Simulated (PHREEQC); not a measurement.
PHREEQC input (ion-association model, wateq4f.dat):

```
SOLUTION_SPECIES
  PO4-3 + 3H+ = H3PO4  # constants of phreeqc.dat
    -log_k 21.721
    -delta_h -10.1 kJ
SOLUTION 1
  temp 25
  units mol/kgw
  pH 7 charge
  P 0.0014
  Na 0.1827
  Cl 0.18
END
```

Output:

```
Initial solution 1.

-----------------------------Solution composition------------------------------

	Elements           Molality       Moles

	Cl                1.800e-01   1.800e-01
	Na                1.827e-01   1.827e-01
	P                 1.400e-03   1.400e-03

----------------------------Description of solution----------------------------

                                       pH  =   7.881      Charge balance
                                       pe  =   4.000
                        Activity of water  =   0.994
                 Ionic strength (mol/kgw)  =   1.837e-01
                       Mass of water (kg)  =   1.000e+00
                 Total alkalinity (eq/kg)  =   1.300e-03
                       Temperature (°C)  =  25.00
                  Electrical balance (eq)  =   3.835e-13
 Percent error, 100*(Cat-|An|)/(Cat+|An|)  =   0.00
                               Iterations  =   9
                                  Total H  = 1.110139e+02
                                  Total O  = 5.551182e+01

----------------------------Distribution of species----------------------------

                                               Log       Log       Log    mole V
   Species          Molality    Activity  Molality  Activity     Gamma  cm³/mol

   OH-             1.061e-06   7.571e-07    -5.974    -6.121    -0.146     (0)
   H+              1.641e-08   1.314e-08    -7.785    -7.881    -0.096      0.00
   H2O             5.551e+01   9.938e-01     1.744    -0.003     0.000     18.07
Cl            1.800e-01
   Cl-             1.800e-01   1.293e-01    -0.745    -0.888    -0.144     (0)
H(0)          2.344e-27
   H2              1.172e-27   1.222e-27   -26.931   -26.913     0.018     (0)
Na            1.827e-01
   Na+             1.826e-01   1.366e-01    -0.739    -0.865    -0.126     (0)
   NaHPO4-         1.274e-04   9.568e-05    -3.895    -4.019    -0.124     (0)
O(0)          5.282e-39
   O2              2.641e-39   2.755e-39   -38.578   -38.560     0.018     (0)
P             1.400e-03
   HPO4-2          1.171e-03   3.593e-04    -2.931    -3.445    -0.513     (0)
   NaHPO4-         1.274e-04   9.568e-05    -3.895    -4.019    -0.124     (0)
   H2PO4-          1.012e-04   7.605e-05    -3.995    -4.119    -0.124     (0)
   PO4-3           1.760e-07   1.233e-08    -6.754    -7.909    -1.155     (0)
   H3PO4           1.410e-10   1.471e-10    -9.851    -9.832     0.018     (0)

------------------------------Saturation indices-------------------------------

  Phase               SI** log IAP   log K(298 K,   1 atm)

  H2(g)           -23.76    -26.91   -3.15  H2
  H2O(g)           -1.51     -0.00    1.51  H2O
  Halite           -3.34     -1.75    1.58  NaCl
  O2(g)           -35.67    -38.56   -2.89  O2

**For a gas, SI = log10(fugacity). Fugacity = pressure * phi / 1 atm.
  For ideal gases, phi = 1.
```

No solid was allowed to form. Species that the database lacks are ignored. H3PO4, which wateq4f.dat lacks, is added to it with the constant of phreeqc.dat. Rows of some solids may be left out of the saturation table. The pe isn't typed and stays at its default of 4, so the indices of metals, sulfur and redox gases mean little.
